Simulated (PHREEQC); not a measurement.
Part of a PHREEQC output (ion-association model, phreeqc.dat) (species under 1e-09 mol/kgw left out):

```
Initial solution 1.

-----------------------------Solution composition------------------------------

	Elements           Molality       Moles

	Cu(2)             1.200e-03   1.200e-03
	N(5)              8.100e-02   8.100e-02
	S(6)              1.200e-03   1.200e-03

----------------------------Description of solution----------------------------

                                       pH  =   1.177      Charge balance
                                       pe  =   4.000
    Specific Conductance (µS/cm,  30°C)  = 31947
                        Density (g/cm³)  =   0.99848
                               Volume (L)  =   1.00683
                        Activity of water  =   0.997
                 Ionic strength (mol/kgw)  =   8.390e-02
                       Mass of water (kg)  =   1.000e+00
                 Total alkalinity (eq/kg)  =  -8.100e-02
                       Temperature (°C)  =  30.00
                  Electrical balance (eq)  =  -9.021e-17
 Percent error, 100*(Cat-|An|)/(Cat+|An|)  =  -0.00
                               Iterations  =   9
                                  Total H  = 1.110934e+02
                                  Total O  = 5.575402e+01

----------------------------Distribution of species----------------------------

                                               Log       Log       Log    mole V
   Species          Molality    Activity  Molality  Activity     Gamma  cm³/mol

   H+              8.007e-02   6.657e-02    -1.097    -1.177    -0.080      0.00
   H2O             5.551e+01   9.972e-01     1.744    -0.001     0.000     18.09
Cu(2)         1.200e-03
   Cu+2            1.190e-03   4.969e-04    -2.925    -3.304    -0.379    -26.03
   CuSO4           1.045e-05   1.066e-05    -4.981    -4.972     0.008     13.67
N(5)          8.100e-02
   NO3-            8.100e-02   6.203e-02    -1.092    -1.207    -0.116     30.19
S(6)          1.200e-03
   HSO4-           9.303e-04   7.346e-04    -3.031    -3.134    -0.103     40.82
   SO4-2           2.592e-04   1.015e-04    -3.586    -3.993    -0.407     16.09
   CuSO4           1.045e-05   1.066e-05    -4.981    -4.972     0.008     13.67

------------------------------Saturation indices-------------------------------

  Phase               SI** log IAP   log K(303 K,   1 atm)

  H2(g)           -10.41    -13.52   -3.11  H2
  H2O(g)           -1.38     -0.00    1.38  H2O
  O2(g)           -60.82    -63.75   -2.93  O2

**For a gas, SI = log10(fugacity). Fugacity = pressure * phi / 1 atm.
  For ideal gases, phi = 1.
```

Problem. What share of the S does its main species hold, and what mean charge does dissolved S carry?

Solution. HSO4- holds 78 % of the S; over all its species the charge per S is -1.21.

This is a speciation only: nothing precipitates in the calculation. Species that the database lacks are ignored. Rows of some solids may be left out of the saturation table. The pe isn't typed and stays at its default of 4, so the indices of metals, sulfur and redox gases mean little.
